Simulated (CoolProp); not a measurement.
A single-stage vapour-compression cycle with CF3OCH3 (HFE-143m): evaporating at 312.15 K (dew point), condensing at 338.15 K (bubble point), superheat 5 K, subcooling 2 K, compressor efficiency 0.75, no pressure losses. Each further row changes one setting.

Values from CoolProp's reference Helmholtz-energy equation of state, Akasaka 2012.

```tsv
case	cooling COP	pressure ratio	discharge temperature (K)	refrigerating effect (kJ/kg)	volumetric capacity (kJ/m³)
as stated	7.44	1.89	346.5	132	5240
evaporating temperature 317.15 K	___	___	___	___	6130
condensing temperature 333.15 K	___	1.68	___	141	5570
subcooling 7 K	___	1.89	346.5	141	5570
superheat 15 K	7.56	1.89	356.1	___	5360
compressor efficiency 0.65	6.44	1.89	348.5	132	5240
```

Problem. Complete the blanks.

Solution. 
- evaporating temperature 317.15 K, cooling COP: 9.60
- evaporating temperature 317.15 K, pressure ratio: 1.66
- evaporating temperature 317.15 K, discharge temperature (K): 345.8
- evaporating temperature 317.15 K, refrigerating effect (kJ/kg): 135
- condensing temperature 333.15 K, cooling COP: 9.59
- condensing temperature 333.15 K, discharge temperature (K): 340.9
- subcooling 7 K, cooling COP: 7.91
- superheat 15 K, refrigerating effect (kJ/kg): 144
